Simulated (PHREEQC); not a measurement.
## City or well water: speciation

Model water analysis in mg/kgw, 25 °C, pH 7.06, pe 9.1:

```json
[
 {"constituent": "Na", "mg/kgw": "12.3"},
 {"constituent": "K", "mg/kgw": "0.571"},
 {"constituent": "Ca", "mg/kgw": "11.1"},
 {"constituent": "Mg", "mg/kgw": "3.39"},
 {"constituent": "Cl", "mg/kgw": "6.54"},
 {"constituent": "S(6) as SO4", "mg/kgw": "0.294"},
 {"constituent": "Alkalinity as HCO3", "mg/kgw": "71.7"},
 {"constituent": "Pb", "mg/kgw": "0.47"},
 {"constituent": "Sr", "mg/kgw": "0.0277"},
 {"constituent": "Cu(2)", "mg/kgw": "0.392"},
 {"constituent": "Si as SiO2", "mg/kgw": "0.27"}
]
```

Na is adjusted to close the charge balance.
Valence states are taken as typed.

Computed with PHREEQC (ion-association model, wateq4f.dat).

Problem. Give the saturation index SI = log(IAP/K) of Antlerite (Cu3(OH)4SO4), Cerrusite (PbCO3), Chalcedony (SiO2), Atacamite (Cu2(OH)3Cl), Nahcolite (NaHCO3), Magnesite (MgCO3), Tenorite (CuO), before anything precipitates. Which could form?

Solution. Antlerite -3.99; Cerrusite +0.16; Chalcedony -1.80; Atacamite -2.12; Nahcolite -5.73; Magnesite -2.14; Tenorite +0.40. Supersaturated: Cerrusite, Tenorite. (pH 7.06.)

The database's constant for dissolved Cu(OH)2 is higher than later reviews accept.
